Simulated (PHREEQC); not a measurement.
PHREEQC input (ion-association model, phreeqc.dat):

```
SOLUTION 1
  temp 20
  units mol/kgw
  pH 7 charge
  S(6) 0.032079
  Zn 0.032
  Cl 0.088
  Cu(2) 0.044
END
```

Output (species under 1e-08 mol/kgw left out):

```
Initial solution 1.

-----------------------------Solution composition------------------------------

	Elements           Molality       Moles

	Cl                8.800e-02   8.800e-02
	Cu(2)             4.400e-02   4.400e-02
	S(6)              3.208e-02   3.208e-02
	Zn                3.200e-02   3.200e-02

----------------------------Description of solution----------------------------

                                       pH  =   4.035      Charge balance
                                       pe  =   4.000
    Specific Conductance (µS/cm,  20°C)  = 9312
                        Density (g/cm³)  =   1.00867
                               Volume (L)  =   1.00240
                        Activity of water  =   0.997
                 Ionic strength (mol/kgw)  =   1.865e-01
                       Mass of water (kg)  =   1.000e+00
                 Total alkalinity (eq/kg)  =  -1.580e-04
                       Temperature (°C)  =  20.00
                  Electrical balance (eq)  =  -1.748e-11
 Percent error, 100*(Cat-|An|)/(Cat+|An|)  =  -0.00
                               Iterations  =  13
                                  Total H  = 1.110126e+02
                                  Total O  = 5.563454e+01

----------------------------Distribution of species----------------------------

                                               Log       Log       Log    mole V
   Species          Molality    Activity  Molality  Activity     Gamma  cm³/mol

   H+              1.152e-04   9.233e-05    -3.939    -4.035    -0.096      0.00
   H2O             5.551e+01   9.970e-01     1.744    -0.001     0.000     18.05
Cl            8.800e-02
   Cl-             8.454e-02   6.109e-02    -1.073    -1.214    -0.141     18.26
   CuCl+           1.955e-03   1.418e-03    -2.709    -2.848    -0.139      2.48
   ZnCl+           1.288e-03   9.343e-04    -2.890    -3.030    -0.139    -19.58
   ZnCl2           5.610e-05   5.856e-05    -4.251    -4.232     0.019    112.53
   CuCl2           4.218e-05   4.403e-05    -4.375    -4.356     0.019     24.79
   ZnCl3-          5.367e-06   3.893e-06    -5.270    -5.410    -0.139     15.38
   ZnCl4-2         3.718e-07   1.145e-07    -6.430    -6.941    -0.512    146.43
   ZnOHCl          1.488e-07   1.553e-07    -6.827    -6.809     0.019     (0)
   CuCl3-          1.202e-08   8.722e-09    -7.920    -8.059    -0.139     (0)
Cu(2)         4.400e-02
   Cu+2            3.283e-02   1.106e-02    -1.484    -1.956    -0.472    -25.77
   CuSO4           9.164e-03   9.567e-03    -2.038    -2.019     0.019     12.42
   CuCl+           1.955e-03   1.418e-03    -2.709    -2.848    -0.139      2.48
   CuCl2           4.218e-05   4.403e-05    -4.375    -4.356     0.019     24.79
   CuOH+           1.647e-06   1.195e-06    -5.783    -5.923    -0.139     (0)
   Cu2(OH)2+2      1.184e-06   3.769e-07    -5.927    -6.424    -0.497     (0)
   Cu(OH)2         2.582e-08   2.695e-08    -7.588    -7.569     0.019     (0)
   CuCl3-          1.202e-08   8.722e-09    -7.920    -8.059    -0.139     (0)
S(6)          3.208e-02
   SO4-2           1.449e-02   4.387e-03    -1.839    -2.358    -0.519     15.24
   CuSO4           9.164e-03   9.567e-03    -2.038    -2.019     0.019     12.42
   ZnSO4           6.736e-03   7.031e-03    -2.172    -2.153     0.019     22.58
   Zn(SO4)2-2      8.187e-04   2.607e-04    -3.087    -3.584    -0.497    -14.61
   HSO4-           4.711e-05   3.539e-05    -4.327    -4.451    -0.124     40.26
Zn            3.200e-02
   Zn+2            2.310e-02   7.111e-03    -1.636    -2.148    -0.512    -24.20
   ZnSO4           6.736e-03   7.031e-03    -2.172    -2.153     0.019     22.58
   ZnCl+           1.288e-03   9.343e-04    -2.890    -3.030    -0.139    -19.58
   Zn(SO4)2-2      8.187e-04   2.607e-04    -3.087    -3.584    -0.497    -14.61
   ZnCl2           5.610e-05   5.856e-05    -4.251    -4.232     0.019    112.53
   ZnCl3-          5.367e-06   3.893e-06    -5.270    -5.410    -0.139     15.38
   ZnCl4-2         3.718e-07   1.145e-07    -6.430    -6.941    -0.512    146.43
   ZnOHCl          1.488e-07   1.553e-07    -6.827    -6.809     0.019     (0)
   ZnOH+           7.621e-08   5.725e-08    -7.118    -7.242    -0.124     (0)

------------------------------Saturation indices-------------------------------

  Phase               SI** log IAP   log K(293 K,   1 atm)

  H2(g)           -16.11    -19.20   -3.09  H2
  H2O(g)           -1.63     -0.00    1.63  H2O
  O2(g)           -52.77    -55.63   -2.85  O2
  Zn(OH)2(e)       -5.58      5.92   11.50  Zn(OH)2

**For a gas, SI = log10(fugacity). Fugacity = pressure * phi / 1 atm.
  For ideal gases, phi = 1.
```

This is a speciation only: nothing precipitates in the calculation. Complexes and solids missing from the database can't appear. Rows of some solids may be left out of the saturation table. The pe isn't typed and stays at its default of 4, so the indices of metals, sulfur and redox gases mean little. The printed conductance leaves out ions that have no diffusion coefficient in the database.
